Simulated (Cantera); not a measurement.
Predominance diagram of Ti at 1552 °C against the partial pressures of O₂ and N₂ (log10, bar). Cantera with NASA thermochemical tables; ideal gases at 1 bar, condensed phases pure. Candidates: Ti(β), TiN(s), TiO(s), TiO₂(rutile), Ti₂O₃(s), Ti₃O₅(s), Ti₄O₇(s). Only these pure phases compete in this equilibrium. TiN, TiO: taken at fixed stoichiometry. Not in the tables: Magnéli phases beyond Ti₄O₇, Ti₂N.

Task: Which phase is stable at these pairs, and which metal-bearing vapour leads over it? (-6.8, -8); (-3.1, -2.4); (-10.5, -7.2); (-5, -4.8); (-8, -3.2); (-1.2, -6.4); (-1.2, -2.4)

Result: 
```tsv
log p(O₂)	log p(N₂)	phase	chief vapour	log p (bar)
-6.8	-8	TiO₂(rutile)	TiO₂	-8.2
-3.1	-2.4	TiO₂(rutile)	TiO₂	-8.2
-10.5	-7.2	Ti₄O₇(s)	TiO₂	-8.2
-5	-4.8	TiO₂(rutile)	TiO₂	-8.2
-8	-3.2	TiO₂(rutile)	TiO₂	-8.2
-1.2	-6.4	TiO₂(rutile)	TiO₂	-8.2
-1.2	-2.4	TiO₂(rutile)	TiO₂	-8.2
```
